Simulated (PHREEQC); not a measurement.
Part of a PHREEQC output (ion-association model, phreeqc.dat) (species under 1e-09 mol/kgw left out):

```
Initial solution 1.

-----------------------------Solution composition------------------------------

	Elements           Molality       Moles

	Mn(2)             1.300e-04   1.300e-04
	Na                5.600e-04   5.600e-04
	S(6)              9.710e-03   9.710e-03
	Zn                9.300e-03   9.300e-03

----------------------------Description of solution----------------------------

                                       pH  =   5.769      Charge balance
                                       pe  =   4.000
    Specific Conductance (µS/cm,  25°C)  = 1423
                        Density (g/cm³)  =   0.99860
                               Volume (L)  =   1.00296
                        Activity of water  =   1.000
                 Ionic strength (mol/kgw)  =   2.638e-02
                       Mass of water (kg)  =   1.000e+00
                 Total alkalinity (eq/kg)  =   5.758e-15
                       Temperature (°C)  =  25.00
                  Electrical balance (eq)  =   9.087e-14
 Percent error, 100*(Cat-|An|)/(Cat+|An|)  =   0.00
                               Iterations  =   5
                                  Total H  = 1.110124e+02
                                  Total O  = 5.554506e+01

----------------------------Distribution of species----------------------------

                                               Log       Log       Log    mole V
   Species          Molality    Activity  Molality  Activity     Gamma  cm³/mol

   H+              1.938e-06   1.704e-06    -5.713    -5.769    -0.056      0.00
   OH-             6.975e-09   5.939e-09    -8.156    -8.226    -0.070     -3.96
   H2O             5.551e+01   9.997e-01     1.744    -0.000     0.000     18.07
Mn(2)         1.300e-04
   Mn+2            9.612e-05   5.393e-05    -4.017    -4.268    -0.251    -19.21
   MnSO4           3.387e-05   3.408e-05    -4.470    -4.467     0.003     22.54
Na            5.600e-04
   Na+             5.502e-04   4.728e-04    -3.259    -3.325    -0.066     -1.29
   NaSO4-          9.765e-06   8.421e-06    -5.010    -5.075    -0.064     14.89
S(6)          9.710e-03
   SO4-2           6.505e-03   3.554e-03    -2.187    -2.449    -0.263     15.01
   ZnSO4           2.852e-03   2.870e-03    -2.545    -2.542     0.003     21.71
   Zn(SO4)2-2      1.540e-04   8.289e-05    -3.813    -4.081    -0.269    -12.45
   MnSO4           3.387e-05   3.408e-05    -4.470    -4.467     0.003     22.54
   NaSO4-          9.765e-06   8.421e-06    -5.010    -5.075    -0.064     14.89
   HSO4-           6.871e-07   5.886e-07    -6.163    -6.230    -0.067     40.40
Zn            9.300e-03
   Zn+2            6.291e-03   3.445e-03    -2.201    -2.463    -0.262    -24.99
   ZnSO4           2.852e-03   2.870e-03    -2.545    -2.542     0.003     21.71
   Zn(SO4)2-2      1.540e-04   8.289e-05    -3.813    -4.081    -0.269    -12.45
   ZnOH+           2.588e-06   2.216e-06    -5.587    -5.654    -0.067     (0)
   Zn(OH)2         1.484e-08   1.493e-08    -7.828    -7.826     0.003     (0)

------------------------------Saturation indices-------------------------------

  Phase               SI** log IAP   log K(298 K,   1 atm)

  H2(g)           -19.59    -22.69   -3.10  H2
  H2O(g)           -1.50     -0.00    1.50  H2O
  Hausmannite     -19.69     41.34   61.03  Mn3O4
  Manganite        -8.30     17.04   25.34  MnOOH
  O2(g)           -44.11    -47.01   -2.89  O2
  Pyrochroite      -7.93      7.27   15.20  Mn(OH)2
  Pyrolusite      -14.57     26.81   41.38  MnO2:H2O
  Zn(OH)2(e)       -2.43      9.07   11.50  Zn(OH)2

**For a gas, SI = log10(fugacity). Fugacity = pressure * phi / 1 atm.
  For ideal gases, phi = 1.
```

### Question
What share of the Na does its main species hold, and what mean charge does dissolved Na carry?

### Answer
Na+ holds 98 % of the Na; over all its species the charge per Na is 0.97.

No solid was allowed to form. Species that the database lacks are ignored. Rows of some solids may be left out of the saturation table. The pe isn't typed and stays at its default of 4, so the indices of metals, sulfur and redox gases mean little.
